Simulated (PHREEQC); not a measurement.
PHREEQC input (ion-association model, wateq4f.dat):

```
SOLUTION 1
  temp 25
  units mol/kgw
  pH 7 charge
  S(6) 0.23
  Cl 0.0029
  K 0.0029
END
```

Output:

```
Initial solution 1.

-----------------------------Solution composition------------------------------

	Elements           Molality       Moles

	Cl                2.900e-03   2.900e-03
	K                 2.900e-03   2.900e-03
	S(6)              2.300e-01   2.300e-01

----------------------------Description of solution----------------------------

                                       pH  =   0.694      Charge balance
                                       pe  =   4.000
                        Activity of water  =   0.992
                 Ionic strength (mol/kgw)  =   2.895e-01
                       Mass of water (kg)  =   1.000e+00
                 Total alkalinity (eq/kg)  =  -4.600e-01
                       Temperature (°C)  =  25.00
                  Electrical balance (eq)  =  -3.827e-13
 Percent error, 100*(Cat-|An|)/(Cat+|An|)  =  -0.00
                               Iterations  =  10
                                  Total H  = 1.114724e+02
                                  Total O  = 5.642622e+01

----------------------------Distribution of species----------------------------

                                               Log       Log       Log    mole V
   Species          Molality    Activity  Molality  Activity     Gamma  cm³/mol

   H+              2.584e-01   2.025e-01    -0.588    -0.694    -0.106      0.00
   OH-             7.243e-14   4.902e-14   -13.140   -13.310    -0.170     (0)
   H2O             5.551e+01   9.916e-01     1.744    -0.004     0.000     18.07
Cl            2.900e-03
   Cl-             2.900e-03   1.982e-03    -2.538    -2.703    -0.165     (0)
H(0)          5.431e-13
   H2              2.716e-13   2.903e-13   -12.566   -12.537     0.029     (0)
K             2.900e-03
   K+              2.768e-03   1.892e-03    -2.558    -2.723    -0.165     (0)
   KSO4-           1.323e-04   9.573e-05    -3.879    -4.019    -0.140     (0)
O(0)          0.000e+00
   O2              0.000e+00   0.000e+00   -67.342   -67.313     0.029     (0)
S(6)          2.300e-01
   HSO4-           2.016e-01   1.418e-01    -0.696    -0.848    -0.153     (0)
   SO4-2           2.829e-02   7.201e-03    -1.548    -2.143    -0.594     (0)
   KSO4-           1.323e-04   9.573e-05    -3.879    -4.019    -0.140     (0)

------------------------------Saturation indices-------------------------------

  Phase               SI** log IAP   log K(298 K,   1 atm)

  H2(g)            -9.39    -12.54   -3.15  H2
  H2O(g)           -1.51     -0.00    1.51  H2O
  O2(g)           -64.42    -67.31   -2.89  O2

**For a gas, SI = log10(fugacity). Fugacity = pressure * phi / 1 atm.
  For ideal gases, phi = 1.
```

No solid was allowed to form. Rows of some solids may be left out of the saturation table. The pe isn't typed and stays at its default of 4, so the indices of metals, sulfur and redox gases mean little.
